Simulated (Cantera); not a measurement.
Cantera run, input and output.

```python
import numpy as np
import cantera as ct

gas = ct.Solution("gri30.yaml")
gas.TPX = 1525, 101325, {'C2H6': 0.016, 'O2': 0.0024, 'N2': 1}
inlet = ct.Reservoir(gas, clone=True)

reactor = ct.IdealGasConstPressureReactor(gas, energy="off", clone=False)
exhaust = ct.Reservoir(gas, clone=True)
tau = [14, 5.6, 2.3, 0.94, 0.38, 0.16, 0.064, 0.026, 0.011, 0.0044, 0.0018][0]
for a, b in ((inlet, reactor), (reactor, exhaust)):
    ct.MassFlowController(a, b, mdot=lambda t: reactor.mass / tau)
net = ct.ReactorNet([reactor])
show = ['C2H6', 'O2', 'H2O2', 'HO2', 'CH2O', 'H2O']

rows = []
print(f"{'tau/s':>10s}{'T/K':>9s}" + "".join(f"{s:>11s}" for s in show))
for tau in [14, 5.6, 2.3, 0.94, 0.38, 0.16, 0.064, 0.026, 0.011, 0.0044, 0.0018]:
    net.initial_time = 0.0
    net.advance(30 * tau)
    before = gas.X
    net.advance(40 * tau)
    drift = np.max(np.abs(gas.X - before) / (gas.X + 1e-9))
    rows.append([gas.T, *gas[show].X, drift])
    print(f"{tau:10.3e}{gas.T:9.1f}" + "".join(f"{x:11.3e}" for x in gas[show].X))
```

It prints:

```
     tau/s      T/K       C2H6         O2       H2O2        HO2       CH2O        H2O
 1.400e+01   1525.0  1.945e-06  5.541e-06  4.579e-12  5.055e-10  1.029e-08  1.380e-03
 5.600e+00   1525.0  4.382e-06  1.251e-05  9.797e-12  1.099e-09  2.541e-08  1.763e-03
 2.300e+00   1525.0  9.246e-06  2.560e-05  1.953e-11  2.217e-09  5.600e-08  1.995e-03
 9.400e-01   1525.0  1.860e-05  4.822e-05  3.758e-11  4.303e-09  1.130e-07  2.108e-03
 3.800e-01   1525.0  3.591e-05  8.464e-05  7.112e-11  8.199e-09  2.136e-07  2.134e-03
 1.600e-01   1525.0  6.514e-05  1.376e-04  1.293e-10  1.501e-08  3.818e-07  2.095e-03
 6.400e-02   1525.0  1.208e-04  2.224e-04  2.421e-10  2.843e-08  7.178e-07  1.988e-03
 2.600e-02   1525.0  2.236e-04  3.480e-04  4.487e-10  5.374e-08  1.399e-06  1.812e-03
 1.100e-02   1525.0  4.124e-04  5.204e-04  8.109e-10  1.004e-07  2.779e-06  1.576e-03
 4.400e-03   1525.0  8.185e-04  7.705e-04  1.507e-09  1.992e-07  5.948e-06  1.271e-03
 1.800e-03   1525.0  1.648e-03  1.086e-03  2.609e-09  3.867e-07  1.227e-05  9.590e-04
```

Model: GRI-Mech 3.0 (53 species, 325 reactions), integrated in Cantera. GRI-Mech 3.0 stops at C3 and has no aromatics, soot or wall deposition, so with more carbon than oxygen in the feed, carbon stays in small species such as C2H2 where larger ones or solid carbon would form.
